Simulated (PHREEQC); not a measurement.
Part of a PHREEQC output (ion-association model, phreeqc.dat) (species under 1e-09 mol/kgw left out):

```
Initial solution 1.

-----------------------------Solution composition------------------------------

	Elements           Molality       Moles

	Cd                1.000e-01   1.000e-01
	Cl                2.000e-01   2.000e-01

----------------------------Description of solution----------------------------

                                       pH  =   5.385      Charge balance
                                       pe  =   4.000
    Specific Conductance (µS/cm,  25°C)  = 7781
                        Density (g/cm³)  =   1.01290
                               Volume (L)  =   1.00536
                        Activity of water  =   0.997
                 Ionic strength (mol/kgw)  =   1.221e-01
                       Mass of water (kg)  =   1.000e+00
                 Total alkalinity (eq/kg)  =   3.699e-16
                       Temperature (°C)  =  25.00
                  Electrical balance (eq)  =   6.903e-14
 Percent error, 100*(Cat-|An|)/(Cat+|An|)  =   0.00
                               Iterations  =   9
                                  Total H  = 1.110124e+02
                                  Total O  = 5.550622e+01

----------------------------Distribution of species----------------------------

                                               Log       Log       Log    mole V
   Species          Molality    Activity  Molality  Activity     Gamma  cm³/mol

   H+              5.042e-06   4.121e-06    -5.297    -5.385    -0.088      0.00
   OH-             3.281e-09   2.448e-09    -8.484    -8.611    -0.127     -3.68
   H2O             5.551e+01   9.966e-01     1.744    -0.001     0.000     18.07
Cd            1.000e-01
   CdCl+           6.436e-02   4.957e-02    -1.191    -1.305    -0.113      6.95
   Cd+2            1.925e-02   6.775e-03    -1.716    -2.169    -0.454    -18.03
   CdCl2           1.539e-02   1.583e-02    -1.813    -1.800     0.012     23.14
   CdCl3-          9.937e-04   7.653e-04    -3.003    -3.116    -0.113     69.62
   CdOHCl          4.815e-06   4.952e-06    -5.317    -5.305     0.012     (0)
   CdOH+           1.769e-07   1.363e-07    -6.752    -6.866    -0.113     (0)
   Cd2OH+3         4.741e-08   4.522e-09    -7.324    -8.345    -1.021     (0)
Cl            2.000e-01
   Cl-             1.019e-01   7.662e-02    -0.992    -1.116    -0.124     18.37
   CdCl+           6.436e-02   4.957e-02    -1.191    -1.305    -0.113      6.95
   CdCl2           1.539e-02   1.583e-02    -1.813    -1.800     0.012     23.14
   CdCl3-          9.937e-04   7.653e-04    -3.003    -3.116    -0.113     69.62
   CdOHCl          4.815e-06   4.952e-06    -5.317    -5.305     0.012     (0)

------------------------------Saturation indices-------------------------------

  Phase               SI** log IAP   log K(298 K,   1 atm)

  Cd(OH)2          -5.05      8.60   13.65  Cd(OH)2
  H2(g)           -18.82    -21.92   -3.10  H2
  H2O(g)           -1.50     -0.00    1.50  H2O
  O2(g)           -45.65    -48.54   -2.89  O2

**For a gas, SI = log10(fugacity). Fugacity = pressure * phi / 1 atm.
  For ideal gases, phi = 1.
```

### Question
What share of the Cd does its main species hold, and what mean charge does dissolved Cd carry?

### Answer
CdCl+ holds 64 % of the Cd; over all its species the charge per Cd is 1.02.

No solid was allowed to form. Rows of some solids may be left out of the saturation table. The pe isn't typed and stays at its default of 4, so the indices of metals, sulfur and redox gases mean little. The printed conductance leaves out ions that have no diffusion coefficient in the database.
